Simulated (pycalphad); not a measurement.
CALPHAD calculation (pycalphad, COST 507 light-alloy database (1999)), 1 atm. No gas phase is included, though pure Al would boil below 2777 °C. The database dates from 1999; later assessments differ in places, in temperatures and in the compounds included.

Which phases does Al-95 at.% Ta hold at 2777 °C, with what compositions and amounts?

liquid with 87.3 at.% Ta and bcc with 98.3 at.% Ta. The lever rule gives (95 − 87.3)/(98.3 − 87.3) = 0.70 of bcc and 0.30 of liquid.

Which phases does Al-90 at.% Ta hold at 567 °C, with what compositions and amounts?

SIGMA with 73.3 at.% Ta and bcc with 99.28 at.% Ta. The lever rule gives (90 − 73.3)/(99.3 − 73.3) = 0.64 of bcc and 0.36 of SIGMA.

Which phases does Al-51 at.% Ta hold at 907 °C, with what compositions and amounts?

AL3TA2_L with 40.0 at.% Ta and SIGMA with 58.6 at.% Ta. The lever rule gives (51 − 40.0)/(58.6 − 40.0) = 0.59 of SIGMA and 0.41 of AL3TA2_L.

Which phases does Al-10 at.% Ta hold at 354 °C, with what compositions and amounts?

fcc with <0.01 at.% Ta and AL3M_D022 with 25.0 at.% Ta. The lever rule gives (10 − 0.0)/(25.0 − 0.0) = 0.40 of AL3M_D022 and 0.60 of fcc.

Database names, with the compositions (at.%) that they take in these runs: SIGMA: Ta 57-73 Al 27-43; AL3M_D022: Al 75 Ta 25; AL3TA2_L: Al 60 Ta 40.
